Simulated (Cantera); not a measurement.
## Ignition delay

Mixture: 8.20 % C2H4, 16.4 % O2, 75.4 % N2, equivalence ratio 1.5, at 3750 Torr, adiabatic and at constant pressure. Ignition delay is the time to a rise of 400 K.

Detailed kinetics in Cantera: GRI-Mech 3.0 (53 species, 325 reactions). GRI-Mech 3.0 was tuned for natural gas; its chemistry of ethylene as a main component is partial and can be far from experiment.

```
T0 (K)  delay (ms)
------  ----------
1075          26.5
1125          6.98
1175          1.69
1225         0.453
1275         0.141
1325        0.0512
```

```
Quantity                                                Result
--------------------------------------------------  ----------
apparent activation energy between 1225 and 1325 K  290 kJ/mol
```
